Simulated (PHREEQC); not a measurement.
A solution holds 0.0018 mol FeCl3 per kg of water, at 25 °C. Closed to the air; pH follows from the charge balance.

All values are PHREEQC results (ion-association model, phreeqc.dat), not measurements.

Problem. Give the saturation index SI = log(IAP/K) of Hematite (Fe2O3), Fe(OH)3(a) (Fe(OH)3), Goethite (FeOOH), before anything precipitates. Which could form?

Solution. Hematite +13.46; Fe(OH)3(a) -0.16; Goethite +5.73. Supersaturated: Hematite, Goethite. (pH 2.83.)

A positive SI says that a solid can form, not how fast.
